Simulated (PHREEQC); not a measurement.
Part of a PHREEQC output (ion-association model, wateq4f.dat) (species under 1e-09 mol/kgw left out):

```
Initial solution 1.

-----------------------------Solution composition------------------------------

	Elements           Molality       Moles

	Ca                1.800e-01   1.800e-01
	Cl                3.683e-01   3.683e-01
	Na                8.300e-03   8.300e-03
	S(6)              1.500e-03   1.500e-03
	Tma               6.900e-03   6.900e-03
	Zn                1.500e-03   1.500e-03

----------------------------Description of solution----------------------------

                                       pH  =  11.095      Charge balance
                                       pe  =   4.000
                        Activity of water  =   0.990
                 Ionic strength (mol/kgw)  =   5.504e-01
                       Mass of water (kg)  =   1.000e+00
                 Total alkalinity (eq/kg)  =   6.900e-03
                       Temperature (°C)  =  25.00
                  Electrical balance (eq)  =  -1.047e-13
 Percent error, 100*(Cat-|An|)/(Cat+|An|)  =  -0.00
                               Iterations  =   9
                                  Total H  = 1.110193e+02
                                  Total O  = 5.551912e+01

----------------------------Distribution of species----------------------------

                                               Log       Log       Log    mole V
   Species          Molality    Activity  Molality  Activity     Gamma  cm³/mol

   OH-             1.974e-03   1.234e-03    -2.705    -2.909    -0.204     (0)
   H2O             5.551e+01   9.904e-01     1.744    -0.004     0.000     18.07
Ca            1.800e-01
   Ca+2            1.778e-01   4.554e-02    -0.750    -1.342    -0.591     (0)
   CaOH+           1.327e-03   9.314e-04    -2.877    -3.031    -0.154     (0)
   CaSO4           9.160e-04   1.040e-03    -3.038    -2.983     0.055     (0)
Cl            3.683e-01
   Cl-             3.683e-01   2.346e-01    -0.434    -0.630    -0.196     (0)
   ZnOHCl          4.589e-06   5.209e-06    -5.338    -5.283     0.055     (0)
   ZnCl+           5.342e-09   3.436e-09    -8.272    -8.464    -0.192     (0)
Na            8.300e-03
   Na+             8.295e-03   5.868e-03    -2.081    -2.232    -0.150     (0)
   NaSO4-          4.902e-06   3.365e-06    -5.310    -5.473    -0.163     (0)
S(6)          1.500e-03
   CaSO4           9.160e-04   1.040e-03    -3.038    -2.983     0.055     (0)
   SO4-2           5.791e-04   1.144e-04    -3.237    -3.941    -0.704     (0)
   NaSO4-          4.902e-06   3.365e-06    -5.310    -5.473    -0.163     (0)
Tma           6.900e-03
   Tma+            6.900e-03   4.439e-03    -2.161    -2.353    -0.192     (0)
Zn            1.500e-03
   Zn(OH)2         9.167e-04   1.041e-03    -3.038    -2.983     0.055     (0)
   Zn(OH)3-        5.508e-04   4.055e-04    -3.259    -3.392    -0.133     (0)
   Zn(OH)4-2       2.696e-05   7.919e-06    -4.569    -5.101    -0.532     (0)
   ZnOHCl          4.589e-06   5.209e-06    -5.338    -5.283     0.055     (0)
   ZnOH+           9.990e-07   7.354e-07    -6.000    -6.133    -0.133     (0)
   Zn+2            2.241e-08   5.443e-09    -7.649    -8.264    -0.615     (0)
   ZnCl+           5.342e-09   3.436e-09    -8.272    -8.464    -0.192     (0)

------------------------------Saturation indices-------------------------------

  Phase               SI** log IAP   log K(298 K,   1 atm)

  Bianchite       -10.47    -12.23   -1.76  ZnSO4:6H2O
  Goslarite       -10.28    -12.24   -1.96  ZnSO4:7H2O
  Gypsum           -0.71     -5.29   -4.58  CaSO4:2H2O
  H2(g)           -30.19    -33.34   -3.15  H2
  H2O(g)           -1.51     -0.00    1.51  H2O
  Halite           -4.44     -2.86    1.58  NaCl
  Mirabilite       -7.33     -8.45   -1.11  Na2SO4:10H2O
  O2(g)           -22.82    -25.71   -2.89  O2
  Portlandite      -1.96     20.84   22.80  Ca(OH)2
  Thenardite       -8.23     -8.40   -0.18  Na2SO4
  Zincite(c)        2.78     13.92   11.14  ZnO
  Zincosite       -15.22    -12.21    3.01  ZnSO4
  Zn(OH)2-a         1.47     13.92   12.45  Zn(OH)2
  Zn(OH)2-b         2.17     13.92   11.75  Zn(OH)2
  Zn(OH)2-c         1.72     13.92   12.20  Zn(OH)2
  Zn(OH)2-e         2.42     13.92   11.50  Zn(OH)2
  Zn(OH)2-g         2.21     13.92   11.71  Zn(OH)2
  Zn2(OH)2SO4      -5.79      1.71    7.50  Zn2(OH)2SO4
  Zn2(OH)3Cl        0.91     16.11   15.20  Zn2(OH)3Cl
  Zn3O(SO4)2      -29.51    -10.49   19.02  ZnO:2ZnSO4
  Zn4(OH)6SO4       1.15     29.55   28.40  Zn4(OH)6SO4
  Zn5(OH)8Cl2       7.65     46.15   38.50  Zn5(OH)8Cl2
  ZnCl2           -16.55     -9.52    7.03  ZnCl2
  ZnMetal         -42.02    -16.26   25.76  Zn
  ZnO(a)            2.61     13.92   11.31  ZnO
  ZnSO4:H2O       -11.64    -12.21   -0.57  ZnSO4:H2O

**For a gas, SI = log10(fugacity). Fugacity = pressure * phi / 1 atm.
  For ideal gases, phi = 1.
```

### Question
What share of the Zn does its main species hold, and what mean charge does dissolved Zn carry?

### Answer
Zn(OH)2 holds 61 % of the Zn; over all its species the charge per Zn is -0.40.

No solid was allowed to form. The solution is supersaturated, for example in Zn(OH)2-e, Zn5(OH)8Cl2, so a real one may precipitate; this is no full list. (CH3)4N+ isn't in the database: it is added as a free cation with an ion size of 4 Å. Rows of some solids may be left out of the saturation table. The pe isn't typed and stays at its default of 4, so the indices of metals, sulfur and redox gases mean little.
